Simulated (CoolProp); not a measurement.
A single-stage vapour-compression cycle with the fluid: evaporating at 281.15 K (dew point), condensing at 323.15 K (bubble point), superheat 8 K, subcooling 2 K, compressor efficiency 0.85, no pressure losses. The same conditions are run with several fluids, on thermodynamics alone (safety and materials aside).

Values from CoolProp's reference Helmholtz-energy equation of state of each fluid (CF3OCH3 (HFE-143m): Akasaka 2012; R1234yf: Lemmon 2022; chloromethane (R40): Thol 2014; R11: Jacobsen 1992; fluoroethane (R161): Wu 2012; C3F8 (R218): Lemmon 2006).

Rank CF3OCH3 (HFE-143m), R1234yf, chloromethane (R40), R11, fluoroethane (R161), C3F8 (R218) by cooling COP, highest first.

R11 (5.06), chloromethane (R40) (4.83), fluoroethane (R161) (4.60), CF3OCH3 (HFE-143m) (4.54), R1234yf (4.34), C3F8 (R218) (3.43)

```json
[
 {"fluid": "CF3OCH3 (HFE-143m)", "pressure ratio": "3.33", "discharge temperature (K)": "334.9", "refrigerating effect (kJ/kg)": "140", "volumetric capacity (kJ/m³)": "2190"},
 {"fluid": "R1234yf", "pressure ratio": "3.17", "discharge temperature (K)": "330.7", "refrigerating effect (kJ/kg)": "109", "volumetric capacity (kJ/m³)": "2390"},
 {"fluid": "chloromethane (R40)", "pressure ratio": "3.30", "discharge temperature (K)": "378.0", "refrigerating effect (kJ/kg)": "336", "volumetric capacity (kJ/m³)": "2580"},
 {"fluid": "R11", "pressure ratio": "4.21", "discharge temperature (K)": "345.2", "refrigerating effect (kJ/kg)": "156", "volumetric capacity (kJ/m³)": "511"},
 {"fluid": "fluoroethane (R161)", "pressure ratio": "3.07", "discharge temperature (K)": "351.2", "refrigerating effect (kJ/kg)": "285", "volumetric capacity (kJ/m³)": "3600"},
 {"fluid": "C3F8 (R218)", "pressure ratio": "3.03", "discharge temperature (K)": "323.1", "refrigerating effect (kJ/kg)": "45.2", "volumetric capacity (kJ/m³)": "2200"}
]
```

The compression ends wet for: C3F8 (R218).
